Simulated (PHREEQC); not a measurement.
Dissolve 140 mmol/kgw NH4HF2, 1.1 mmol/kgw H2SiF6, 2.5 mmol/kgw H3PO4, 0.98 mmol/kgw HCl and 3.5 mmol/kgw CO2 at 25 °C. Closed to the air; pH follows from the charge balance.

Model: ion-association model, phreeqc.dat, run in PHREEQC.

No solid was allowed to form.

What pH does the model give?

pH 2.99.

In which forms is P present?

H2PO4- 90 %, H3PO4 10 % of the P.

Species that the database lacks are ignored. SiF6-2 is the database's only silicon fluoride.
